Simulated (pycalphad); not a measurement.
The Mn-Ti system

Source of the numbers: pycalphad with the COST 507 light-alloy database (1999); pressure 1 atm. The database dates from 1999; later assessments differ in places, in temperatures and in the compounds included. Kinetics are ignored, which matters at the lower temperatures.

Phases 1 to 3 are ordered by rising Ti content. The map covers 500 K to 2150 K; reactions that its mapper missed or could not classify are not listed.

```tsv
reaction on cooling	T (K)	Ti in phase 1 (wt.%)	Ti in phase 2 (wt.%)	Ti in phase 3 (wt.%)
LIQUID + MN3TI → MN4TI	1502.9	13.6	16.5	22.5
LIQUID → BCC_A2 + MN4TI	[?]	7.6	[?]	16.5
LIQUID → BETA_TIMN + BCC_A2	1455.5	45.1	58.7	67.6
BCC_A2 + MN4TI → CUB_A13	1408.6	6.7	6.9	16.5
BCC_A2 → FCC_A1 + CUB_A13	1387.6	0.48	0.71	0.80
CUB_A13 + MN4TI → CBCC_A12	1309.3	7.0	9.7	16.5
BETA_TIMN + BCC_A2 → ALPHA_TIMN	[?]	45.1	46.6	72.1
BCC_A2 → ALPHA_TIMN + HCP_A3	827.6	46.6	80.6	99.53
```

Task: What belongs in the gaps?

Result: 
- LIQUID → BCC_A2 + MN4TI, T (K): 1478.0
- LIQUID → BCC_A2 + MN4TI, Ti in phase 2 (wt.%): 9.8
- BETA_TIMN + BCC_A2 → ALPHA_TIMN, T (K): 1224.0

Database names, with the compositions (at.%) that they take in these runs: MN3TI: Mn 75 Ti 25; MN4TI: Mn 82 Ti 18; BETA_TIMN: Mn 52 Ti 48; ALPHA_TIMN: Mn 50 Ti 50. FCC_A1 is fcc; BCC_A2 is bcc; HCP_A3 is hcp; CBCC_A12 is α-Mn; CUB_A13 is β-Mn.
